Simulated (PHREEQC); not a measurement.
PHREEQC input (ion-association model, phreeqc.dat):

```
SOLUTION 1
  temp 91
  units mmol/kgw
  pH 7 charge
  Na 6.7
  Cl 32.94
  Ba 0.47
  Li 32
END
```

Output (species under 1e-08 mol/kgw left out):

```
Initial solution 1.

-----------------------------Solution composition------------------------------

	Elements           Molality       Moles

	Ba                4.700e-04   4.700e-04
	Cl                3.294e-02   3.294e-02
	Li                3.200e-02   3.200e-02
	Na                6.700e-03   6.700e-03

----------------------------Description of solution----------------------------

                                       pH  =  10.119      Charge balance
                                       pe  =   4.000
    Specific Conductance (µS/cm,  91°C)  = 13537
                        Density (g/cm³)  =   0.96588
                               Volume (L)  =   1.03711
                        Activity of water  =   0.999
                 Ionic strength (mol/kgw)  =   4.011e-02
                       Mass of water (kg)  =   1.000e+00
                 Total alkalinity (eq/kg)  =   6.700e-03
                       Temperature (°C)  =  91.00
                  Electrical balance (eq)  =  -5.075e-14
 Percent error, 100*(Cat-|An|)/(Cat+|An|)  =  -0.00
                               Iterations  =   7
                                  Total H  = 1.110191e+02
                                  Total O  = 5.551292e+01

----------------------------Distribution of species----------------------------

                                               Log       Log       Log    mole V
   Species          Molality    Activity  Molality  Activity     Gamma  cm³/mol

   OH-             6.700e-03   5.385e-03    -2.174    -2.269    -0.095     -4.92
   H2O             5.551e+01   9.987e-01     1.744    -0.001     0.000     18.68
Ba            4.700e-04
   Ba+2            4.699e-04   2.037e-04    -3.328    -3.691    -0.363    -10.49
   BaOH+           1.110e-07   9.068e-08    -6.955    -7.042    -0.088     (0)
Cl            3.294e-02
   Cl-             3.294e-02   2.656e-02    -1.482    -1.576    -0.093     17.06
Li            3.200e-02
   Li+             3.200e-02   2.641e-02    -1.495    -1.578    -0.083     -2.57
Na            6.700e-03
   Na+             6.700e-03   5.463e-03    -2.174    -2.263    -0.089      0.47

------------------------------Saturation indices-------------------------------

  Phase               SI** log IAP   log K(364 K,   1 atm)

  H2(g)           -28.51    -31.62   -3.12  H2
  H2O(g)           -0.15     -0.00    0.15  H2O
  Halite           -5.45     -3.84    1.61  NaCl
  O2(g)            -8.58    -11.70   -3.11  O2

**For a gas, SI = log10(fugacity). Fugacity = pressure * phi / 1 atm.
  For ideal gases, phi = 1.
```

This is a speciation only: nothing precipitates in the calculation. At this temperature some constants are extrapolated from 25 °C, and those without enthalpy data are left unchanged. Rows of some solids may be left out of the saturation table. The pe isn't typed and stays at its default of 4, so the indices of metals, sulfur and redox gases mean little. Solids whose constants lack an enthalpy keep their 25 °C log K in the table.
